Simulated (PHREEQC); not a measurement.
A solution holds 0.0022 mol H2S, 0.0043 mol HCl and 0.022 mol NaAsO2 per kg of water, at 25 °C. Closed to the air; pH follows from the charge balance.

All values are PHREEQC results (ion-association model, wateq4f.dat), not measurements.

This is a speciation only: nothing precipitates in the calculation.

### Question
Order these As species by the share of As that they hold, largest first: AsS(OH)(HS)-, H3AsO3, H2AsO3-.

### Answer
H2AsO3- (75 %), H3AsO3 (20 %), AsS(OH)(HS)- (4.9 %)

The pH is 9.66 and the ionic strength 0.0220 mol/kgw. Species that the database lacks are ignored. The polysulfide entries of wateq4f.dat were taken out for this run.
